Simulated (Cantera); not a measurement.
Input: 1 mol Si3N4, a varied amount of N2O, 5 mol H2, at 67.0 mbar.

Method: chemical equilibrium by Gibbs-energy minimisation in Cantera with the NASA 1993 tables (ideal gas, pure condensed phases). Candidate condensed phases: H2O, Si, SiO2, Si2N2O, Si3N4; 35 gas species. Mutual solubility and eutectic melting of coexisting phases are not modelled. The tables hold silica as quartz up to 1696 K and as liquid above; real silica turns to tridymite and cristobalite and melts near 1996 K. Rates play no part.

Stable condensed phases, one row left out:

```
T in °C \ n(N2O) in mol
         0.17 0.41 0.65 0.88  1.1  1.4  1.6  1.8  2.1  2.3  2.5  2.8
   1552     A    A    A    A    B    B    C    C    C    D    D    D
   1477     A    B    B    B    B    B    C    D    D    D    D    D
   1327     B    B    B    B    B    B    D    D    D    D    D    D
   1252     B    B    B    B    B    B    D    D    D    D    D    D
   1177     B    B    B    B    B    B    D    D    D    D    D    D
   1102     B    B    B    B    B    B    D    D    D    D    D    D
   1027     B    B    B    B    B    B    D    D    D    D    D    D
    952     B    B    B    B    B    B    D    D    D    D    D    D
    877     B    B    B    B    B    B    D    D    D    D    D    D
    802     B    B    B    B    B    B    D    D    D    D    D    D
```

A: Si + Si2N2O + Si3N4; B: Si2N2O + Si3N4; C: Si2N2O; D: SiO2 + Si2N2O.

Give the row for 1402 °C.

0.17: Si2N2O + Si3N4; 0.41: Si2N2O + Si3N4; 0.65: Si2N2O + Si3N4; 0.88: Si2N2O + Si3N4; 1.1: Si2N2O + Si3N4; 1.4: Si2N2O + Si3N4; 1.6: SiO2 + Si2N2O; 1.8: SiO2 + Si2N2O; 2.1: SiO2 + Si2N2O; 2.3: SiO2 + Si2N2O; 2.5: SiO2 + Si2N2O; 2.8: SiO2 + Si2N2O.
